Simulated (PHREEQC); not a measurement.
PHREEQC input (ion-association model, wateq4f.dat):

```
SOLUTION 1
  temp 25
  units mol/kgw
  pH 7 charge
  N(5) 0.024
  Ni 0.282
  S(6) 0.0002
  Na 0.0004
  Cl 0.54
END
```

Output (species under 1e-10 mol/kgw left out):

```
Initial solution 1.

-----------------------------Solution composition------------------------------

	Elements           Molality       Moles

	Cl                5.400e-01   5.400e-01
	N(5)              2.400e-02   2.400e-02
	Na                4.000e-04   4.000e-04
	Ni                2.820e-01   2.820e-01
	S(6)              2.000e-04   2.000e-04

----------------------------Description of solution----------------------------

                                       pH  =   5.540      Charge balance
                                       pe  =   4.000
                        Activity of water  =   0.988
                 Ionic strength (mol/kgw)  =   6.411e-01
                       Mass of water (kg)  =   1.000e+00
                 Total alkalinity (eq/kg)  =  -8.288e-17
                       Temperature (°C)  =  25.00
                  Electrical balance (eq)  =   9.500e-17
 Percent error, 100*(Cat-|An|)/(Cat+|An|)  =   0.00
                               Iterations  =   7
                                  Total H  = 1.110124e+02
                                  Total O  = 5.557902e+01

----------------------------Distribution of species----------------------------

                                               Log       Log       Log    mole V
   Species          Molality    Activity  Molality  Activity     Gamma  cm³/mol

   H+              3.809e-06   2.881e-06    -5.419    -5.540    -0.121      0.00
   OH-             5.600e-09   3.432e-09    -8.252    -8.464    -0.213     (0)
   H2O             5.551e+01   9.876e-01     1.744    -0.005     0.000     18.07
Cl            5.400e-01
   Cl-             4.211e-01   2.639e-01    -0.376    -0.579    -0.203     (0)
   NiCl+           5.333e-02   3.966e-02    -1.273    -1.402    -0.129     (0)
   NiCl2           3.278e-02   3.799e-02    -1.484    -1.420     0.064     (0)
N(5)          2.400e-02
   NO3-            2.400e-02   1.419e-02    -1.620    -1.848    -0.228     (0)
Na            4.000e-04
   Na+             4.000e-04   2.826e-04    -3.398    -3.549    -0.151     (0)
   NaSO4-          2.703e-08   1.833e-08    -7.568    -7.737    -0.169     (0)
Ni            2.820e-01
   Ni+2            1.958e-01   5.983e-02    -0.708    -1.223    -0.515     (0)
   NiCl+           5.333e-02   3.966e-02    -1.273    -1.402    -0.129     (0)
   NiCl2           3.278e-02   3.799e-02    -1.484    -1.420     0.064     (0)
   NiSO4           1.303e-04   1.510e-04    -3.885    -3.821     0.064     (0)
   NiOH+           3.808e-06   2.831e-06    -5.419    -5.548    -0.129     (0)
   Ni(OH)2         6.066e-10   7.031e-10    -9.217    -9.153     0.064     (0)
   Ni(SO4)2-2      3.433e-10   1.049e-10    -9.464    -9.979    -0.515     (0)
S(6)          2.000e-04
   NiSO4           1.303e-04   1.510e-04    -3.885    -3.821     0.064     (0)
   SO4-2           6.970e-05   1.294e-05    -4.157    -4.888    -0.731     (0)
   NaSO4-          2.703e-08   1.833e-08    -7.568    -7.737    -0.169     (0)
   HSO4-           5.576e-09   3.625e-09    -8.254    -8.441    -0.187     (0)
   Ni(SO4)2-2      3.433e-10   1.049e-10    -9.464    -9.979    -0.515     (0)

------------------------------Saturation indices-------------------------------

  Phase               SI** log IAP   log K(298 K,   1 atm)

  Bunsenite        -2.60      9.85   12.45  NiO
  H2(g)           -19.08    -22.23   -3.15  H2
  H2O(g)           -1.52     -0.01    1.51  H2O
  Halite           -5.71     -4.13    1.58  NaCl
  Mirabilite      -10.93    -12.04   -1.11  Na2SO4:10H2O
  Morenosite       -3.79     -6.15   -2.36  NiSO4:7H2O
  Ni(OH)2          -0.95      9.85   10.80  Ni(OH)2
  Ni4(OH)6SO4      -8.57     23.43   32.00  Ni4(OH)6SO4
  O2(g)           -45.04    -47.93   -2.89  O2
  Retgersite       -4.10     -6.14   -2.04  NiSO4:6H2O
  Thenardite      -11.81    -11.99   -0.18  Na2SO4

**For a gas, SI = log10(fugacity). Fugacity = pressure * phi / 1 atm.
  For ideal gases, phi = 1.
```

Precipitation was switched off in this run. Rows of some solids may be left out of the saturation table. The pe isn't typed and stays at its default of 4, so the indices of metals, sulfur and redox gases mean little.
